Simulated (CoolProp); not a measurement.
The fluid at 561.03 K and 2.72 MPa is throttled through a valve to 0.61 MPa with no heat exchange. The same conditions are run with several fluids, on thermodynamics alone (safety and materials aside).

The numbers come from the reference Helmholtz-energy equation of state of each fluid (octamethyltrisiloxane (MDM): Thol 2017; n-decane: Lemmon 2006; tetradecamethylhexasiloxane (MD4M): Thol 2019; dodecamethylcyclohexasiloxane (D6): Colonna 2008; n-dodecane: Lemmon 2004) in CoolProp.

```
fluid                               temperature change (K)  final phase  final density (kg/m³)
----------------------------------  ----------------------  -----------  ---------------------
octamethyltrisiloxane (MDM)                          -43.0          ___                    ___
n-decane                                               ___          ___                   56.9
tetradecamethylhexasiloxane (MD4M)                    -0.3       liquid                    ___
dodecamethylcyclohexasiloxane (D6)                    -0.5       liquid                    644
n-dodecane                                            -0.3       liquid                    ___
```

**Question.** Fill in the missing entries.

**Answer.** 
- octamethyltrisiloxane (MDM), final phase: gas
- octamethyltrisiloxane (MDM), final density (kg/m³): 45.0
- n-decane, temperature change (K): -26.8
- n-decane, final phase: two-phase, vapour fraction 0.414
- tetradecamethylhexasiloxane (MD4M), final density (kg/m³): 605
- n-dodecane, final density (kg/m³): 520
